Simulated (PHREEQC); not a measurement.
Model water analysis in mmol/kgw, 25 °C, pH 6.86, pe 10.1:

```
constituent           mmol/kgw
--------------------  --------
Na                      0.0428
K                       0.0309
Ca                      0.0928
Mg                     0.00721
Cl                       0.144
S(6)                    0.0352
Alkalinity (meq/kgw)    0.0541
Pb                    0.000305
Ba                     0.00799
```

Valence states are taken as typed.

Equilibrium calculation in PHREEQC: ion-association model, phreeqc.dat.

No solid was allowed to form.

**Question.** Predict the charge-balance error.

**Answer.** charge-balance error 3.9 %.

**Question.** In which forms is Ba present?

**Answer.** Ba+2 99 %, BaSO4 1.4 % of the Ba.

Examples of supersaturated solids here: Barite. Others may be too.
